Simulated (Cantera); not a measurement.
A freely propagating, adiabatic, planar premixed flame of C2H4 : O2 : N2 = 1 : 2.14 : 8.06 (molar parts), equivalence ratio 1.4, unburnt at 550 K and 3750 Torr; mixture-averaged transport, grid criteria slope 0.08 and curve 0.16, no radiation.

Computed with Cantera and GRI-Mech 3.0 (53 species, 325 reactions). GRI-Mech 3.0 was tuned for natural gas; its chemistry of ethylene as a main component is partial and can be far from experiment. Burning velocities carry a grid error of a few per cent, more on coarse grids.

**Question.** How do the results move with these cheaper or finer settings: unity-Lewis-number transport; multicomponent transport; multicomponent+Soret transport; grid criteria slope 0.5, curve 1; grid criteria slope 0.25, curve 0.5; grid criteria slope 0.03, curve 0.06?

**Answer.** 
```json
[
 {"setting": "as above", "laminar burning velocity": "167 cm/s", "thermal thickness": "0.0522 mm", "peak x(HO2)": "0.00122", "peak x(O)": "0.00116", "grid points": "152"},
 {"setting": "unity-Lewis-number transport", "laminar burning velocity": "122 cm/s", "thermal thickness": "0.0590 mm", "peak x(HO2)": "0.000931", "peak x(O)": "0.00149", "grid points": "146"},
 {"setting": "multicomponent transport", "laminar burning velocity": "166 cm/s", "thermal thickness": "0.0529 mm", "peak x(HO2)": "0.00122", "peak x(O)": "0.00115", "grid points": "152"},
 {"setting": "multicomponent+Soret transport", "laminar burning velocity": "165 cm/s", "thermal thickness": "0.0525 mm", "peak x(HO2)": "0.00125", "peak x(O)": "0.00121", "grid points": "152"},
 {"setting": "grid criteria slope 0.5, curve 1", "laminar burning velocity": "174 cm/s", "thermal thickness": "0.0634 mm", "peak x(HO2)": "0.00115", "peak x(O)": "0.00101", "grid points": "36"},
 {"setting": "grid criteria slope 0.25, curve 0.5", "laminar burning velocity": "168 cm/s", "thermal thickness": "0.0551 mm", "peak x(HO2)": "0.00121", "peak x(O)": "0.00111", "grid points": "65"},
 {"setting": "grid criteria slope 0.03, curve 0.06", "laminar burning velocity": "166 cm/s", "thermal thickness": "0.0512 mm", "peak x(HO2)": "0.00123", "peak x(O)": "0.00120", "grid points": "363"}
]
```
The base run took roughly 11 core-seconds.
Unity Lewis numbers drop preferential diffusion, which matters most where H2 and H carry the flame; Soret adds thermal diffusion.
